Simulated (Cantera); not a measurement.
Metals in furnace atmospheres: Cu + NH₃ + CO

A closed system holds: 1 mol Cu, 13 mol NH₃, 5.9 mol CO, at 1 atm.

Equilibrium computed with Cantera from the NASA thermochemical tables; the gas is ideal and each condensed phase is pure. Candidate condensed phases: C, C₆H₆, C₇H₈, C₈H₁₈, Cu, CuO, Cu(OH)₂, Cu₂O, H₂O; 139 gas species. Rates play no part.

```csv
T (°C),x H₂,x N₂,x CO,x Cu,x CH₄,x H₂O,x H,x HCN,n Cu(s),n Cu(l)
1052,0.609,0.204,0.184,2.77e-7,0.00152,0.00135,1.27e-6,5.54e-5,1.000,0
1127,0.610,0.204,0.184,1.33e-6,0.000841,0.000820,3.77e-6,9.05e-5,0,1.000
1202,0.610,0.204,0.184,5.29e-6,0.000473,0.000546,1.01e-5,0.000134,0,1.000
1277,0.611,0.204,0.185,1.83e-5,0.000263,0.000405,2.45e-5,0.000179,0,0.999
1352,0.611,0.204,0.185,5.64e-5,0.000142,0.000334,5.48e-5,0.000215,0,0.998
1427,0.611,0.204,0.185,0.000157,7.64e-5,0.000299,0.000114,0.000238,0,0.995
1502,0.611,0.204,0.185,0.000399,4.15e-5,0.000282,0.000225,0.000251,0,0.987
1577,0.610,0.203,0.184,0.000937,2.31e-5,0.000273,0.000418,0.000257,0,0.970
1652,0.609,0.203,0.184,0.00206,1.33e-5,0.000269,0.000741,0.000258,0,0.934
1727,0.607,0.203,0.184,0.00425,7.92e-6,0.000266,0.00126,0.000258,0,0.863
```
x: gas mole fraction; n: condensed amount in mol.

At 1052 °C the condensed part is Cu(s). From 1127 °C to 1727 °C the condensed part is Cu(l). The main Cu-bearing gas is Cu throughout.
